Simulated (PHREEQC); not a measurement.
Part of a PHREEQC output (ion-association model, phreeqc.dat) (species under 1e-09 mol/kgw left out):

```
Initial solution 1.

-----------------------------Solution composition------------------------------

	Elements           Molality       Moles

	B                 1.400e-04   1.400e-04
	C(4)              1.478e-05   1.478e-05  Equilibrium with CO2(g)
	F                 4.736e-01   4.736e-01
	N(-3)             1.540e-01   1.540e-01
	Si                7.700e-02   7.700e-02

----------------------------Description of solution----------------------------

                                       pH  =   2.571      Charge balance
                                       pe  =   4.000
    Specific Conductance (µS/cm,  20°C)  = 8857
                        Density (g/cm³)  =   1.00585
                               Volume (L)  =   1.00806
                        Activity of water  =   0.996
                 Ionic strength (mol/kgw)  =   2.344e-01
                       Mass of water (kg)  =   1.000e+00
                 Total alkalinity (eq/kg)  =  -3.196e-01
                       Total CO2 (mol/kg)  =   1.478e-05
                       Temperature (°C)  =  20.00
                  Electrical balance (eq)  =  -1.406e-11
 Percent error, 100*(Cat-|An|)/(Cat+|An|)  =  -0.00
                               Iterations  =  15
                                  Total H  = 1.116396e+02
                                  Total O  = 5.550626e+01

----------------------------Distribution of species----------------------------

                                               Log       Log       Log    mole V
   Species          Molality    Activity  Molality  Activity     Gamma  cm³/mol

   H+              3.387e-03   2.685e-03    -2.470    -2.571    -0.101      0.00
   H2O             5.551e+01   9.958e-01     1.744    -0.002     0.000     18.05
B             1.400e-04
   BF4-            1.328e-04   9.855e-05    -3.877    -4.006    -0.129     (0)
   BF3OH-          5.456e-06   4.050e-06    -5.263    -5.393    -0.129     (0)
   H3BO3           1.011e-06   1.067e-06    -5.995    -5.972     0.023     38.83
   BF2(OH)2-       7.641e-07   5.672e-07    -6.117    -6.246    -0.129     (0)
   BF(OH)3-        1.194e-09   8.862e-10    -8.923    -9.052    -0.129     (0)
C(4)          1.478e-05
   CO2             1.477e-05   1.559e-05    -4.831    -4.807     0.023     34.19
   HCO3-           3.252e-09   2.400e-09    -8.488    -8.620    -0.132     25.26
F             4.736e-01
   SiF6-2          7.700e-02   2.189e-02    -1.114    -1.660    -0.546     43.86
   HF              7.681e-03   8.106e-03    -2.115    -2.091     0.023     12.26
   F-              3.162e-03   2.201e-03    -2.500    -2.657    -0.157     -0.98
   BF4-            1.328e-04   9.855e-05    -3.877    -4.006    -0.129     (0)
   HF2-            8.843e-05   6.564e-05    -4.053    -4.183    -0.129     22.22
   BF3OH-          5.456e-06   4.050e-06    -5.263    -5.393    -0.129     (0)
   BF2(OH)2-       7.641e-07   5.672e-07    -6.117    -6.246    -0.129     (0)
   BF(OH)3-        1.194e-09   8.862e-10    -8.923    -9.052    -0.129     (0)
N(-3)         1.540e-01
   NH4+            1.540e-01   1.028e-01    -0.812    -0.988    -0.175     18.10
   NH3             1.444e-08   1.524e-08    -7.840    -7.817     0.023     24.19
Si            7.700e-02
   SiF6-2          7.700e-02   2.189e-02    -1.114    -1.660    -0.546     43.86
   H4SiO4          1.430e-06   1.509e-06    -5.845    -5.821     0.023     52.53

------------------------------Saturation indices-------------------------------

  Phase               SI** log IAP   log K(293 K,   1 atm)

  Chalcedony       -2.21     -5.82   -3.61  SiO2
  CO2(g)           -3.40     -4.81   -1.41  CO2	 Pressure   0.0 atm, phi 1.000
  H2(g)           -13.18    -16.27   -3.09  H2
  H2O(g)           -1.64     -0.00    1.63  H2O
  NH3(g)           -9.72     -7.82    1.90  NH3
  O2(g)           -58.63    -61.48   -2.85  O2
  Quartz           -1.76     -5.82   -4.06  SiO2
  SiO2(a)          -3.06     -5.82   -2.75  SiO2

**For a gas, SI = log10(fugacity). Fugacity = pressure * phi / 1 atm.
  For ideal gases, phi = 1.
```

Task: What share of the B does its main species hold, and what mean charge does dissolved B carry?

Result: BF4- holds 95 % of the B; over all its species the charge per B is -0.99.

Precipitation was switched off in this run. SiF6-2 is the database's only silicon fluoride. Real BF4- forms and hydrolyses slowly; the run takes it at equilibrium. Rows of some solids may be left out of the saturation table. The pe isn't typed and stays at its default of 4, so the indices of metals, sulfur and redox gases mean little. The printed conductance leaves out ions that have no diffusion coefficient in the database.
